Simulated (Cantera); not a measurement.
Standard-state values (1 bar) from the NASA 1993 polynomials, evaluated with Cantera. Values are per mole of reaction as written; species without (g) are pure solids or liquids, kept so even where they would boil at 1 bar.

Between 300 and 1250 K, where is each reaction favourable under standard conditions?
- CO(g) + Cu₂O = 2 CuO + C
- 4 CuO + C = CO₂(g) + 2 Cu₂O


- CO(g) + Cu₂O = 2 CuO + C: ΔG° is 29 kJ at 300 K and 209 kJ at 1250 K; it stays positive (K < 1). ΔH° is -17 kJ and ΔS° -180 J/K at 1250 K.
- 4 CuO + C = CO₂(g) + 2 Cu₂O: ΔG° is -177 kJ at 300 K and -369 kJ at 1250 K; it stays negative (K > 1). ΔH° is -134 kJ and ΔS° 188 J/K at 1250 K.
